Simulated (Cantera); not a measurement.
Input: 1 mol Ti(NMe₂)₄, 1.3 mol NH₃, 260 mol N₂, held at 0.110 bar.

Cantera equilibrium calculation (NASA polynomials, part measured and part estimated; ideal gas, pure solids and liquids). Candidate condensed phases: C, C₆H₆, C₇H₈, C₈H₁₈, Ti, TiC, TiN; 93 gas species. The feed counts by its element totals alone. TiN, TiC: taken at fixed stoichiometry. Condensed phases not in the tables: solid solutions among these carbides, nitrides and lower oxides. Equilibrium is a limit: real reactors are often held back by kinetics, nucleation or transport.

x: gas mole fraction; n: condensed amount in mol.

```json
[
 {"T (K)": "1050", "x N₂": "0.949", "x H₂": "0.0505", "x HCN": "2.44e-6", "x H": "5.50e-9", "x HNC": "5.09e-9", "n C(graphite)": "7.99", "n TiN(s)": "1.00", "n TiC(s)": "0"},
 {"T (K)": "1125", "x N₂": "0.949", "x H₂": "0.0505", "x HCN": "6.72e-6", "x H": "3.01e-8", "x HNC": "2.24e-8", "n C(graphite)": "8.00", "n TiN(s)": "1.00", "n TiC(s)": "0"},
 {"T (K)": "1200", "x N₂": "0.949", "x H₂": "0.0505", "x HCN": "1.63e-5", "x H": "1.34e-7", "x HNC": "8.15e-8", "n C(graphite)": "7.99", "n TiN(s)": "1.00", "n TiC(s)": "0"},
 {"T (K)": "1275", "x N₂": "0.949", "x H₂": "0.0505", "x HCN": "[?]", "x H": "[?]", "x HNC": "[?]", "n C(graphite)": "7.99", "n TiN(s)": "1.00", "n TiC(s)": "0"},
 {"T (K)": "1350", "x N₂": "0.949", "x H₂": "0.0505", "x HCN": "7.13e-5", "x H": "1.61e-6", "x HNC": "7.01e-7", "n C(graphite)": "7.98", "n TiN(s)": "1.00", "n TiC(s)": "0"},
 {"T (K)": "1425", "x N₂": "0.949", "x H₂": "0.0505", "x HCN": "0.000133", "x H": "4.62e-6", "x HNC": "1.73e-6", "n C(graphite)": "7.96", "n TiN(s)": "1.00", "n TiC(s)": "0"},
 {"T (K)": "1500", "x N₂": "0.949", "x H₂": "0.0504", "x HCN": "[?]", "x H": "[?]", "x HNC": "[?]", "n C(graphite)": "7.93", "n TiN(s)": "1.00", "n TiC(s)": "0"},
 {"T (K)": "1575", "x N₂": "0.949", "x H₂": "0.0503", "x HCN": "0.000382", "x H": "2.81e-5", "x HNC": "8.13e-6", "n C(graphite)": "7.89", "n TiN(s)": "1.00", "n TiC(s)": "0"},
 {"T (K)": "1650", "x N₂": "0.949", "x H₂": "0.0502", "x HCN": "0.000603", "x H": "6.14e-5", "x HNC": "1.58e-5", "n C(graphite)": "7.83", "n TiN(s)": "1.00", "n TiC(s)": "0"},
 {"T (K)": "1725", "x N₂": "0.949", "x H₂": "0.0499", "x HCN": "0.000912", "x H": "0.000125", "x HNC": "2.90e-5", "n C(graphite)": "6.74", "n TiN(s)": "0", "n TiC(s)": "1.00"},
 {"T (K)": "1800", "x N₂": "0.949", "x H₂": "0.0496", "x HCN": "0.00133", "x H": "0.000240", "x HNC": "5.05e-5", "n C(graphite)": "6.61", "n TiN(s)": "0", "n TiC(s)": "1.00"},
 {"T (K)": "1875", "x N₂": "0.948", "x H₂": "0.0492", "x HCN": "0.00188", "x H": "0.000438", "x HNC": "8.40e-5", "n C(graphite)": "6.45", "n TiN(s)": "0", "n TiC(s)": "1.00"}
]
```

Q: Complete the blanks.

A: 
- 1275, x HCN: 3.57e-5
- 1275, x H: 4.99e-7
- 1275, x HNC: 2.55e-7
- 1500, x HCN: 0.000231
- 1500, x H: 1.19e-5
- 1500, x HNC: 3.90e-6
